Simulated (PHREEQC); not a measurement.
Consider water at 25 °C with 0.0027 mol/kgw HI, 0.00027 mol/kgw NH3, 0.00017 mol/kgw KHSO4 and 0.005 mol/kgw (NH4)2CO3. Closed to the air; pH follows from the charge balance.

All values are PHREEQC results (ion-association model, wateq4f.dat), not measurements.

Each row changes one thing in this solution. Precipitation was switched off in this run.

```tsv
case	pH	ionic strength (mol/kgw)	NH4+ (mol/kgw)	HCO3- (mol/kgw)	NH3 (mol/kgw)	SO4-2 (mol/kgw)
as made	8.73	0.00850	0.00801	0.00482	0.00225	0.000159
HI from 0.0027 to 0.0135 mol/kgw	2.52	0.0139	0.0103	8.21e-7	1.71e-9	0.000131
HI left out	9.20	0.00637	0.00561	0.00456	0.00466	0.000161
NH3 from 0.00027 to 0.00054 mol/kgw	8.78	0.00854	0.00803	0.00480	0.00250	0.000159
diluted 100-fold with water	8.61	8.79e-5	8.35e-5	4.88e-5	1.92e-5	1.70e-6
diluted 2-fold with water	8.73	0.00424	0.00400	0.00242	0.00113	8.18e-5
HI from 0.0027 to 0.00054 mol/kgw	9.12	0.00677	0.00608	0.00462	0.00419	0.000161
NH3 from 0.00027 to 0.0027 mol/kgw	9.03	0.00881	0.00817	0.00468	0.00452	0.000159
HI from 0.0027 to 0.00135 mol/kgw	8.99	0.00740	0.00679	0.00471	0.00347	0.000160
```
